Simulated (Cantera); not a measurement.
**Ignition delay**

Mixture: C2H4 : O2 : N2 = 1 : 2.5 : 14 (molar parts), at 5.00 bar, adiabatic and at constant pressure. Ignition delay is the time to a rise of 400 K.

Detailed kinetics in Cantera: GRI-Mech 3.0 (53 species, 325 reactions). GRI-Mech 3.0 was tuned for natural gas; its chemistry of ethylene as a main component is partial and can be far from experiment.

| T0 (K) | delay (ms) |
|---|---|
| 1173 | 1.88 |
| 1248 | 0.274 |
| 1323 | 0.0551 |
| 1398 | 0.0209 |
| 1473 | 0.0118 |
| 1548 | 0.00791 |
| 1623 | 0.00576 |
| 1698 | 0.00443 |
| 1773 | 0.00352 |

The apparent activation energy between 1623 and 1773 K is 78 kJ/mol.
